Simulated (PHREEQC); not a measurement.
PHREEQC input (ion-association model, phreeqc.dat):

```
SOLUTION 1
  temp 10
  units mmol/kgw
  pH 7 charge
  N(5) 25
  S(6) 0.086
  Cu(2) 0.086
  Cl 1
  K 1
END
```

Output (species under 1e-12 mol/kgw left out):

```
Initial solution 1.

-----------------------------Solution composition------------------------------

	Elements           Molality       Moles

	Cl                1.000e-03   1.000e-03
	Cu(2)             8.600e-05   8.600e-05
	K                 1.000e-03   1.000e-03
	N(5)              2.500e-02   2.500e-02
	S(6)              8.600e-05   8.600e-05

----------------------------Description of solution----------------------------

                                       pH  =   1.657      Charge balance
                                       pe  =   4.000
    Specific Conductance (µS/cm,  10°C)  = 6554
                        Density (g/cm³)  =   1.00064
                               Volume (L)  =   1.00102
                        Activity of water  =   0.999
                 Ionic strength (mol/kgw)  =   2.626e-02
                       Mass of water (kg)  =   1.000e+00
                 Total alkalinity (eq/kg)  =  -2.500e-02
                       Temperature (°C)  =  10.00
                  Electrical balance (eq)  =  -4.879e-19
 Percent error, 100*(Cat-|An|)/(Cat+|An|)  =  -0.00
                               Iterations  =  11
                                  Total H  = 1.110374e+02
                                  Total O  = 5.558156e+01

----------------------------Distribution of species----------------------------

                                               Log       Log       Log    mole V
   Species          Molality    Activity  Molality  Activity     Gamma  cm³/mol

   H+              2.496e-02   2.200e-02    -1.603    -1.657    -0.055      0.00
   H2O             5.551e+01   9.991e-01     1.744    -0.000     0.000     18.02
Cl            1.000e-03
   Cl-             9.999e-04   8.565e-04    -3.000    -3.067    -0.067     17.48
   CuCl+           6.048e-08   5.188e-08    -7.218    -7.285    -0.067      5.67
   CuCl2           2.000e-11   2.012e-11   -10.699   -10.696     0.003      8.95
Cu(2)         8.600e-05
   Cu+2            8.573e-05   4.877e-05    -4.067    -4.312    -0.245    -26.25
   CuSO4           2.091e-07   2.103e-07    -6.680    -6.677     0.003     10.72
   CuCl+           6.048e-08   5.188e-08    -7.218    -7.285    -0.067      5.67
   CuOH+           2.581e-11   2.214e-11   -10.588   -10.655    -0.067     (0)
   CuCl2           2.000e-11   2.012e-11   -10.699   -10.696     0.003      8.95
K             1.000e-03
   K+              9.999e-04   8.556e-04    -3.000    -3.068    -0.068      8.49
   KSO4-           1.242e-07   1.075e-07    -6.906    -6.969    -0.063     33.64
N(5)          2.500e-02
   NO3-            2.500e-02   2.130e-02    -1.602    -1.672    -0.070     27.76
S(6)          8.600e-05
   HSO4-           4.316e-05   3.712e-05    -4.365    -4.430    -0.066     39.00
   SO4-2           4.250e-05   2.356e-05    -4.372    -4.628    -0.256     12.17
   CuSO4           2.091e-07   2.103e-07    -6.680    -6.677     0.003     10.72
   KSO4-           1.242e-07   1.075e-07    -6.906    -6.969    -0.063     33.64

------------------------------Saturation indices-------------------------------

  Phase               SI** log IAP   log K(283 K,   1 atm)

  H2(g)           -11.34    -14.40   -3.05  H2
  H2O(g)           -1.91     -0.00    1.91  H2O
  O2(g)           -65.92    -68.68   -2.77  O2
  Sylvite          -6.96     -6.14    0.82  KCl

**For a gas, SI = log10(fugacity). Fugacity = pressure * phi / 1 atm.
  For ideal gases, phi = 1.
```

Precipitation was switched off in this run. Complexes and solids missing from the database can't appear. Away from 25 °C the constants follow the database's enthalpies or fits; those with neither stay at their 25 °C values. Rows of some solids may be left out of the saturation table. The pe isn't typed and stays at its default of 4, so the indices of metals, sulfur and redox gases mean little. Solids whose constants lack an enthalpy keep their 25 °C log K in the table.
